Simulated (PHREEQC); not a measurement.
A PHREEQC input (ion-association model, wateq4f.dat):

```
SOLUTION 1
  temp 25
  units mg/L
  pH 6.55
  pe 12.1
  Na 0.427
  K 1e-06
  Ca 0.181
  Mg 0.0994
  Cl 0.396
  S(6) 0.346 as SO4
  Alkalinity 1.19 as HCO3
  Ni 0.0439
  Sr 0.0778
  Li 0.000218
END
USE solution 1
EQUILIBRIUM_PHASES 1
  Cellestite 0 0
  CO2(g) -2 10
END
```

It stops with these messages:

```
ERROR: Phase not found in database, Cellestite.
ERROR: Calculations terminating due to input errors.
```

The fault: the phase Celestite misspelt. The line should read `Celestite` where the input has `Cellestite`. With the mend the run ends at pH 5.22 and ionic strength 5.83e-5 mol/kgw.
